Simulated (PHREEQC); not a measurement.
Part of a PHREEQC output (ion-association model, phreeqc.dat) (species under 1e-09 mol/kgw left out):

```
Initial solution 1.

-----------------------------Solution composition------------------------------

	Elements           Molality       Moles

	C(4)              3.600e-03   3.600e-03
	Fe(2)             7.200e-02   7.200e-02
	Mg                3.700e-05   3.700e-05
	Na                6.200e-03   6.200e-03
	S(6)              7.334e-02   7.334e-02

----------------------------Description of solution----------------------------

                                       pH  =   7.014      Charge balance
                                       pe  =   4.000
    Specific Conductance (µS/cm,  25°C)  = 7376
                        Density (g/cm³)  =   1.00797
                               Volume (L)  =   1.00343
                        Activity of water  =   0.998
                 Ionic strength (mol/kgw)  =   1.681e-01
                       Mass of water (kg)  =   1.000e+00
                 Total alkalinity (eq/kg)  =   3.600e-03
                       Total CO2 (mol/kg)  =   3.600e-03
                       Temperature (°C)  =  25.00
                  Electrical balance (eq)  =   2.958e-12
 Percent error, 100*(Cat-|An|)/(Cat+|An|)  =   0.00
                               Iterations  =   8
                                  Total H  = 1.110157e+02
                                  Total O  = 5.581021e+01

----------------------------Distribution of species----------------------------

                                               Log       Log       Log    mole V
   Species          Molality    Activity  Molality  Activity     Gamma  cm³/mol

   OH-             1.447e-07   1.043e-07    -6.840    -6.982    -0.142     -3.57
   H+              1.204e-07   9.684e-08    -6.919    -7.014    -0.095      0.00
   H2O             5.551e+01   9.979e-01     1.744    -0.001     0.000     18.07
C(4)          3.600e-03
   FeHCO3+         1.857e-03   1.401e-03    -2.731    -2.854    -0.123     (0)
   HCO3-           1.365e-03   1.033e-03    -2.865    -2.986    -0.121     25.43
   CO2             2.168e-04   2.254e-04    -3.664    -3.647     0.017     34.43
   FeCO3           1.565e-04   1.627e-04    -3.805    -3.789     0.017     (0)
   NaHCO3          2.458e-06   2.555e-06    -5.609    -5.593     0.017      1.80
   CO3-2           1.526e-06   5.003e-07    -5.817    -6.301    -0.484     -3.76
   MgHCO3+         1.056e-07   7.725e-08    -6.976    -7.112    -0.136      5.70
   NaCO3-          5.433e-08   4.097e-08    -7.265    -7.388    -0.123      0.11
   MgCO3           2.935e-09   3.051e-09    -8.532    -8.516     0.017    -17.09
Fe(2)         7.200e-02
   Fe+2            3.934e-02   1.356e-02    -1.405    -1.868    -0.463    -21.30
   FeSO4           3.059e-02   3.180e-02    -1.514    -1.498     0.017     18.97
   FeHCO3+         1.857e-03   1.401e-03    -2.731    -2.854    -0.123     (0)
   FeCO3           1.565e-04   1.627e-04    -3.805    -3.789     0.017     (0)
   FeOH+           5.891e-05   4.418e-05    -4.230    -4.355    -0.125     (0)
   FeHSO4+         2.684e-08   2.024e-08    -7.571    -7.694    -0.123     (0)
   Fe(OH)2         3.727e-09   3.875e-09    -8.429    -8.412     0.017     (0)
Mg            3.700e-05
   MgSO4           1.901e-05   1.976e-05    -4.721    -4.704     0.017      5.84
   Mg+2            1.788e-05   6.391e-06    -4.748    -5.194    -0.447    -20.98
   MgHCO3+         1.056e-07   7.725e-08    -6.976    -7.112    -0.136      5.70
   MgCO3           2.935e-09   3.051e-09    -8.532    -8.516     0.017    -17.09
Na            6.200e-03
   Na+             5.813e-03   4.398e-03    -2.236    -2.357    -0.121     -0.98
   NaSO4-          3.842e-04   2.907e-04    -3.415    -3.537    -0.121     17.20
   NaHCO3          2.458e-06   2.555e-06    -5.609    -5.593     0.017      1.80
   NaCO3-          5.433e-08   4.097e-08    -7.265    -7.388    -0.123      0.11
S(6)          7.334e-02
   SO4-2           4.235e-02   1.319e-02    -1.373    -1.880    -0.507     15.94
   FeSO4           3.059e-02   3.180e-02    -1.514    -1.498     0.017     18.97
   NaSO4-          3.842e-04   2.907e-04    -3.415    -3.537    -0.121     17.20
   MgSO4           1.901e-05   1.976e-05    -4.721    -4.704     0.017      5.84
   HSO4-           1.647e-07   1.242e-07    -6.783    -6.906    -0.123     40.62
   FeHSO4+         2.684e-08   2.024e-08    -7.571    -7.694    -0.123     (0)

------------------------------Saturation indices-------------------------------

  Phase               SI** log IAP   log K(298 K,   1 atm)

  CO2(g)           -2.18     -3.65   -1.47  CO2
  H2(g)           -22.08    -25.18   -3.10  H2
  H2O(g)           -1.50     -0.00    1.50  H2O
  Melanterite      -1.54     -3.75   -2.21  FeSO4:7H2O
  O2(g)           -39.13    -42.03   -2.89  O2
  Siderite          2.72     -8.17  -10.89  FeCO3

**For a gas, SI = log10(fugacity). Fugacity = pressure * phi / 1 atm.
  For ideal gases, phi = 1.
```

**Question.** What share of the Na does its main species hold, and what mean charge does dissolved Na carry?

**Answer.** Na+ holds 94 % of the Na; over all its species the charge per Na is 0.88.

Precipitation was switched off in this run. The solution is supersaturated, for example in Siderite, so a real one may precipitate; this is no full list. Rows of some solids may be left out of the saturation table. The pe isn't typed and stays at its default of 4, so the indices of metals, sulfur and redox gases mean little.
